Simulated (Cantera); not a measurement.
What does this Cantera script print?

```python
import numpy as np
import cantera as ct

gas_names = """
    C CCL CCL2 CCL3 CCL4 CH CHCL CHCL3 CH2 CH2CL2 CH3 CH3CL CH4 C2 C2CL2 C2CL4 C2CL6 C2H C2HCL
    C2H2,acetylene C2H2,vinylidene C2H3,vinyl C2H4 C2H5 C2H6 C3 C3H3,propargyl C3H4,allene C3H4,propyne
    C3H4,cyclo- C3H5,allyl C3H6,propylene C3H6,cyclo- C3H7,n-propyl C3H7,i-propyl C3H8 C4 C4H2
    C4H4,1,3-cyclo- C4H6,butadiene C4H6,2-butyne C4H6,cyclo- C4H8,1-butene C4H8,cis2-buten
    C4H8,tr2-butene C4H8,isobutene C4H8,cyclo- C4H9,n-butyl C4H9,i-butyl C4H9,s-butyl C4H9,t-butyl
    C4H10,isobutane C4H10,n-butane C5 C5H6,1,3cyclo- C5H8,cyclo- C5H10,1-pentene C5H10,cyclo-
    C5H11,pentyl C5H11,t-pentyl C5H12,n-pentane C5H12,i-pentane CH3C(CH3)2CH3 C6H2 C6H5,phenyl C6H6
    C6H10,cyclo- C6H12,1-hexene C6H12,cyclo- C6H13,n-hexyl C7H7,benzyl C7H8 C7H14,1-heptene
    C7H15,n-heptyl C7H16,n-heptane C8H8,styrene C8H10,ethylbenz C8H16,1-octene C8H17,n-octyl
    C8H18,isooctane C8H18,n-octane C9H19,n-nonyl C10H8,naphthale C10H21,n-decyl C12H9,o-bipheny
    C12H10,bipheny CL CL2 H HCL H2 Si SiC SiC2 SiC4H12 SiCL SiCL2 SiCL3 SiCL4 SiH SiHCL3 SiH2 SiH2CL2
    SiH3 SiH3CL SiH4 Si2 Si2C Si3
""".split()
cond_names = """
    C(gr) C6H6(L) C7H8(L) C8H18(L),n-octa Si(cr) Si(L) SiC(b)
""".split()


def load(file, names, dense=False):
    # The tables refer to 1 bar. Condensed volumes are neglected.
    table = {s.name: s for s in ct.Species.list_from_file(file)}
    out = []
    for n in names:
        d = dict(table[n].input_data)
        d["thermo"] = dict(d["thermo"], **{"reference-pressure": 1e5})
        if dense:
            d["equation-of-state"] = {"model": "constant-volume", "density": "1e6 g/cm^3"}
        out.append(ct.Species.from_dict(d))
    return out


gas = ct.Solution(thermo="ideal-gas", species=load("nasa_gas.yaml", gas_names))
cond = {s.name: ct.Solution(thermo="fixed-stoichiometry", species=[s], name=s.name)
        for s in load("nasa_condensed.yaml", cond_names, dense=True)}
atoms = {
    'CCl4': {'C': 1, 'CL': 4},
    'CH4': {'C': 1, 'H': 4},
    'Si': {'Si': 1},
}
top_T = {'C(gr)': 4500, 'SiC(b)': 3050}  # K; cautious upper limits of use, not melting points


def equilibrate(T, P, feed):
    n = {}
    for name, mol in feed.items():
        for a, k in atoms[name].items():
            n[a] = n.get(a, 0.0) + k * mol
    gas.TPX = T, P, n
    mass = sum(n.values()) * gas.mean_molecular_weight
    gas.equilibrate("TP")
    valid = [c for c in cond.values() if c.min_temp <= T <= top_T.get(c.name, c.max_temp)]
    mix = ct.Mixture([(gas, mass / gas.mean_molecular_weight)] + [(c, 0.0) for c in valid])
    mix.T, mix.P = T, P
    mix.equilibrate("TP", solver="vcs", rtol=1e-11, max_steps=5000)
    return mix


results = []
feed = {'CCl4': 1, 'CH4': 0.014, 'Si': 0.63}  # mol
T = 2375  # K
P = 9.3  # Pa
mix = equilibrate(T, P, feed)
results.append((T, P, feed, dict(zip(mix.species_names, mix.species_moles))))
print(gas.report(threshold=0.0001))
for i in range(1, mix.n_phases):
    print(f"{mix.phase(i).name:16s} {mix.phase_moles(i):12.5e} mol")
```

Result:

```
       temperature   2375 K
          pressure   9.3 Pa
           density   1.6604e-05 kg/m^3
  mean mol. weight   35.256 kg/kmol
   phase of matter   gas

                          1 kg             1 kmol
                     ---------------   ---------------
          enthalpy        6.0271e+06        2.1249e+08  J
   internal energy         5.467e+06        1.9274e+08  J
           entropy            8440.5        2.9757e+05  J/K
    Gibbs function       -1.4019e+07       -4.9425e+08  J
 heat capacity c_p            638.23             22501  J/K
 heat capacity c_v             402.4             14187  J/K

                      mass frac. Y      mole frac. X     chem. pot. / RT
                     ---------------   ---------------   ---------------
                 C        9.9821e-05          0.000293           -3.1449
                C3        0.00070265         0.0006875           -9.4347
                CL           0.85452           0.84984           -26.396
                 H        0.00022311         0.0078034           -19.896
               HCL         0.0044859          0.004338           -46.291
                Si          0.084664           0.10628           -12.023
              SiC2          0.027846          0.018841           -18.313
              SiCL         0.0097128         0.0053897           -38.419
             SiCL2          0.016944         0.0060348           -64.815
              Si2C        0.00066321        0.00034294           -27.191
     [  +99 minor]        0.00013678        0.00015046

C(gr)             8.27955e-01 mol
Si(L)             0.00000e+00 mol
SiC(b)            0.00000e+00 mol
```

These are equilibrium values from Cantera (NASA tables, ideal gas, pure condensed phases), not measurements of a reactor. The tables' values for SiCl are old estimates; treat these amounts as uncertain.
